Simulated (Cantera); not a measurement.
Source: NASA polynomial tables (part measured, part estimated), evaluated in Cantera. Values are per mole of reaction as written; species without (g) are pure solids or liquids, kept so even where they would boil at 1 bar.

2 NO₂(g) + 2 SiO(g) ⇌ 5 O(g) + Si₂N₂O, with ΔH° = 430.9 kJ and ΔS° = -51.9 J/K at 300 K.

**Question.** How far is the shortcut ΔG° ≈ ΔH°(300 K) − T·ΔS°(300 K) from the full temperature-dependent value at 1225, 1425, 1625, 1825, 2025 K?

**Answer.** 
```tsv
T (K)	shortcut (kJ)	full (kJ)	difference (kJ)	difference in log10 K
1225	494.5	454.0	40.5	-1.73
1425	504.8	449.6	55.3	-2.03
1625	515.2	443.9	71.3	-2.29
1825	525.6	437.1	88.5	-2.53
2025	536.0	429.3	106.6	-2.75
```
The shortcut ignores the heat-capacity change of the reaction.
